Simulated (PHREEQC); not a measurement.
Part of a PHREEQC output (ion-association model, phreeqc.dat) (species under 1e-09 mol/kgw left out):

```
Initial solution 1.

-----------------------------Solution composition------------------------------

	Elements           Molality       Moles

	C(4)              5.987e-02   5.987e-02
	Cl                2.230e-01   2.230e-01
	K                 2.300e-02   2.300e-02
	N(-3)             2.000e-01   2.000e-01
	Na                6.074e-02   6.074e-02

----------------------------Description of solution----------------------------

                                       pH  =   7.598      Charge balance
                                       pe  =   4.000
    Specific Conductance (µS/cm,  25°C)  = 29649
                        Density (g/cm³)  =   1.00489
                               Volume (L)  =   1.01247
                        Activity of water  =   0.990
                 Ionic strength (mol/kgw)  =   2.803e-01
                       Mass of water (kg)  =   1.000e+00
                 Total alkalinity (eq/kg)  =   6.074e-02
                       Total CO2 (mol/kg)  =   5.987e-02
                       Temperature (°C)  =  25.00
                  Electrical balance (eq)  =  -2.617e-16
 Percent error, 100*(Cat-|An|)/(Cat+|An|)  =  -0.00
                               Iterations  =   6
                                  Total H  = 1.118670e+02
                                  Total O  = 5.568363e+01

----------------------------Distribution of species----------------------------

                                               Log       Log       Log    mole V
   Species          Molality    Activity  Molality  Activity     Gamma  cm³/mol

   OH-             5.847e-07   3.973e-07    -6.233    -6.401    -0.168     -3.33
   H+              3.216e-08   2.523e-08    -7.493    -7.598    -0.105      0.00
   H2O             5.551e+01   9.904e-01     1.744    -0.004     0.000     18.07
C(4)          5.987e-02
   HCO3-           5.637e-02   4.091e-02    -1.249    -1.388    -0.139     25.80
   CO2             2.197e-03   2.343e-03    -2.658    -2.630     0.028     34.43
   NaHCO3          9.438e-04   1.007e-03    -3.025    -2.997     0.028      1.80
   CO3-2           2.741e-04   7.603e-05    -3.562    -4.119    -0.557     -3.26
   NaCO3-          8.428e-05   6.195e-05    -4.074    -4.208    -0.134      0.75
   (CO2)2          9.450e-08   1.008e-07    -7.025    -6.997     0.028     68.87
Cl            2.230e-01
   Cl-             2.230e-01   1.540e-01    -0.652    -0.812    -0.161     18.53
K             2.300e-02
   K+              2.300e-02   1.578e-02    -1.638    -1.802    -0.164      9.41
N(-3)         2.000e-01
   NH4+            1.973e-01   1.279e-01    -0.705    -0.893    -0.188     18.29
   NH3             2.708e-03   2.889e-03    -2.567    -2.539     0.028     24.42
Na            6.074e-02
   Na+             5.971e-02   4.376e-02    -1.224    -1.359    -0.135     -0.83
   NaHCO3          9.438e-04   1.007e-03    -3.025    -2.997     0.028      1.80
   NaCO3-          8.428e-05   6.195e-05    -4.074    -4.208    -0.134      0.75

------------------------------Saturation indices-------------------------------

  Phase               SI** log IAP   log K(298 K,   1 atm)

  CO2(g)           -1.16     -2.63   -1.47  CO2
  H2(g)           -23.24    -26.35   -3.10  H2
  H2O(g)           -1.51     -0.00    1.50  H2O
  Halite           -3.74     -2.17    1.57  NaCl
  NH3(g)           -4.34     -2.54    1.80  NH3
  O2(g)           -36.80    -39.70   -2.89  O2
  Sylvite          -3.51     -2.61    0.90  KCl

**For a gas, SI = log10(fugacity). Fugacity = pressure * phi / 1 atm.
  For ideal gases, phi = 1.
```

Problem. What share of the C does its main species hold, and what mean charge does dissolved C carry?

Solution. HCO3- holds 94 % of the C; over all its species the charge per C is -0.95.

This is a speciation only: nothing precipitates in the calculation. Carbamate, which ammonia and carbonate form, is missing from the database. Rows of some solids may be left out of the saturation table. The pe isn't typed and stays at its default of 4, so the indices of metals, sulfur and redox gases mean little.
